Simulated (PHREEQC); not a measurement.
PHREEQC input (ion-association model, phreeqc.dat):

```
SOLUTION 1
  temp 78
  pressure 100
  units mol/kgw
  pH 7 charge
  F 0.118
  Na 0.0746
  N(5) 8.2e-05
  S(6) 0.0078
END
```

Output (species under 1e-08 mol/kgw left out):

```
Initial solution 1.

-----------------------------Solution composition------------------------------

	Elements           Molality       Moles

	F                 1.180e-01   1.180e-01
	N(5)              8.200e-05   8.200e-05
	Na                7.460e-02   7.460e-02
	S(6)              7.800e-03   7.800e-03

----------------------------Description of solution----------------------------

                                       pH  =   3.480      Charge balance
                                       pe  =   4.000
    Specific Conductance (µS/cm,  78°C)  = 14838
                        Density (g/cm³)  =   0.98116
                               Volume (L)  =   1.02406
                        Activity of water  =   0.997
                 Ionic strength (mol/kgw)  =   7.905e-02
                       Mass of water (kg)  =   1.000e+00
                 Total alkalinity (eq/kg)  =  -5.908e-02
                       Temperature (°C)  =  78.00
                           Pressure (atm)  = 100.00
                  Electrical balance (eq)  =  -3.631e-13
 Percent error, 100*(Cat-|An|)/(Cat+|An|)  =  -0.00
                               Iterations  =   8
                                  Total H  = 1.110715e+02
                                  Total O  = 5.553766e+01

----------------------------Distribution of species----------------------------

                                               Log       Log       Log    mole V
   Species          Molality    Activity  Molality  Activity     Gamma  cm³/mol

   H+              4.034e-04   3.312e-04    -3.394    -3.480    -0.086      0.00
   H2O             5.551e+01   9.968e-01     1.744    -0.001     0.000     18.43
F             1.180e-01
   F-              4.872e-02   3.702e-02    -1.312    -1.432    -0.119     -1.91
   HF              4.853e-02   4.942e-02    -1.314    -1.306     0.008     13.96
   HF2-            9.805e-03   7.601e-03    -2.009    -2.119    -0.111     22.70
   NaF             1.141e-03   1.162e-03    -2.943    -2.935     0.008      8.61
N(5)          8.200e-05
   NO3-            8.200e-05   6.168e-05    -4.086    -4.210    -0.124     32.19
Na            7.460e-02
   Na+             7.232e-02   5.640e-02    -1.141    -1.249    -0.108      0.68
   NaF             1.141e-03   1.162e-03    -2.943    -2.935     0.008      8.61
   NaSO4-          1.136e-03   8.923e-04    -2.944    -3.050    -0.105     11.54
S(6)          7.800e-03
   SO4-2           6.320e-03   2.326e-03    -2.199    -2.633    -0.434     16.66
   NaSO4-          1.136e-03   8.923e-04    -2.944    -3.050    -0.105     11.54
   HSO4-           3.436e-04   2.663e-04    -3.464    -3.575    -0.111     41.41

------------------------------Saturation indices-------------------------------

  Phase               SI** log IAP   log K(351 K, 100 atm)

  H2(g)           -15.17    -18.35   -3.17  H2
  H2O(g)           -0.34     -0.00    0.34  H2O
  O2(g)           -38.09    -41.25   -3.15  O2

**For a gas, SI = log10(fugacity). Fugacity = pressure * phi / 1 atm.
  For ideal gases, phi = 1.
```

Precipitation was switched off in this run. Species that the database lacks are ignored. Under pressure, the constants of complexes without a molar volume in the database are unreliable. Away from 25 °C the constants follow the database's enthalpies or fits; those with neither stay at their 25 °C values. Rows of some solids may be left out of the saturation table. The pe isn't typed and stays at its default of 4, so the indices of metals, sulfur and redox gases mean little. The printed conductance leaves out ions that have no diffusion coefficient in the database. Solids whose constants lack an enthalpy keep their 25 °C log K in the table. Solids without a molar volume get a wrong pressure term in the table.
